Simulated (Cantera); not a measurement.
## Ignition delay

Mixture: C2H4 : O2 : N2 = 1 : 7.14 : 26.9 (molar parts), at 39.0 bar, adiabatic and at constant pressure. Ignition delay is the time to a rise of 400 K.

Detailed kinetics in Cantera: GRI-Mech 3.0 (53 species, 325 reactions). GRI-Mech 3.0 was tuned for natural gas; its chemistry of ethylene as a main component is partial and can be far from experiment. The pressure lies above the range GRI-Mech 3.0 was tuned for (to about 10 atm).

```csv
T0 (K),delay (ms)
1025,11.0
1125,3.95
1225,0.716
1325,0.116
1425,0.0225
1525,0.00554
1625,0.00209
1725,0.00111
1825,0.000702
```

apparent activation energy between 1625 and 1825 K: 130 kJ/mol
